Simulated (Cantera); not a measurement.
Equilibrium for silicon carbide growth: SiCl₄ + C₃H₈ + H₂ + CH₄

Input: 1 mol SiCl₄, 0.04 mol C₃H₈, 2.5 mol H₂, a varied amount of CH₄, at 16.0 mbar.

Equilibrium computed with Cantera from the NASA thermochemical tables; the gas is ideal and each condensed phase is pure. Candidate condensed phases: C, C₆H₆, C₇H₈, C₈H₁₈, Si, SiC; 109 gas species. The tables' values for SiCl₃ are old estimates. The numbers say what is thermodynamically allowed, not how fast it happens.

Map the stable condensed phases over T = 1300, 1400, 1500, 1600, 1700, 1800, 1900, 2000, 2100, 2200, 2300, 2400, 2500, 2600 K and n(CH₄) in mol = 0.071, 0.097, 0.13, 0.18, 0.24, 0.33, 0.45, 0.61, 0.83, 1.1.


```
T in K \ n(CH₄) in mol
         0.071 0.097  0.13  0.18  0.24  0.33  0.45  0.61  0.83   1.1
   2600      A     A     A     A     B     B     B     B     B     B
   2500      B     B     B     B     B     B     B     B     B     B
   2400      B     B     B     B     B     B     C     C     C     C
   2300      C     C     C     C     C     C     C     C     C     C
   2200      D     D     D     C     C     C     C     C     C     C
   2100      D     D     D     D     C     C     C     C     C     C
   2000      D     D     D     D     D     C     C     C     C     C
   1900      D     D     D     D     D     D     C     C     C     C
   1800      D     D     D     D     D     D     D     C     C     C
   1700      D     D     D     D     D     D     D     C     C     C
   1600      D     D     D     D     D     D     D     D     C     C
   1500      D     D     D     D     D     D     D     D     C     C
   1400      D     D     D     D     D     D     D     D     C     C
   1300      D     D     D     D     D     D     D     C     C     C
```
A: gas only; B: C; C: C + SiC; D: SiC.
